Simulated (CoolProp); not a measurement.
A single-stage vapour-compression cycle with 1-butene: evaporating at 316.15 K (dew point), condensing at 374.15 K (bubble point), superheat 10 K, subcooling 5 K, compressor efficiency 0.7, no pressure losses. Each further row changes one setting.

The numbers come from the reference Helmholtz-energy equation of state, Lemmon 2005 in CoolProp. It is a short technical equation, of lower accuracy than the large ones.

```json
[
 {"case": "as stated", "cooling COP": "2.77", "pressure ratio": "3.67", "discharge temperature (K)": "388.9", "refrigerating effect (kJ/kg)": "219", "volumetric capacity (kJ/m³)": "2520"},
 {"case": "evaporating temperature 321.15 K", "cooling COP": "3.17", "pressure ratio": "3.22", "discharge temperature (K)": "388.1", "refrigerating effect (kJ/kg)": "225", "volumetric capacity (kJ/m³)": "(withheld)"},
 {"case": "condensing temperature 369.15 K", "cooling COP": "3.18", "pressure ratio": "(withheld)", "discharge temperature (K)": "383.8", "refrigerating effect (kJ/kg)": "233", "volumetric capacity (kJ/m³)": "2680"},
 {"case": "subcooling 10 K", "cooling COP": "2.95", "pressure ratio": "3.67", "discharge temperature (K)": "388.9", "refrigerating effect (kJ/kg)": "233", "volumetric capacity (kJ/m³)": "2680"},
 {"case": "superheat 20 K", "cooling COP": "(withheld)", "pressure ratio": "3.67", "discharge temperature (K)": "398.3", "refrigerating effect (kJ/kg)": "237", "volumetric capacity (kJ/m³)": "2610"},
 {"case": "compressor efficiency 0.6", "cooling COP": "(withheld)", "pressure ratio": "3.67", "discharge temperature (K)": "(withheld)", "refrigerating effect (kJ/kg)": "219", "volumetric capacity (kJ/m³)": "2520"}
]
```

Q: Some entries are withheld; supply them.

A: 
- evaporating temperature 321.15 K, volumetric capacity (kJ/m³): 2940
- condensing temperature 369.15 K, pressure ratio: 3.33
- superheat 20 K, cooling COP: 2.85
- compressor efficiency 0.6, cooling COP: 2.38
- compressor efficiency 0.6, discharge temperature (K): 394.5
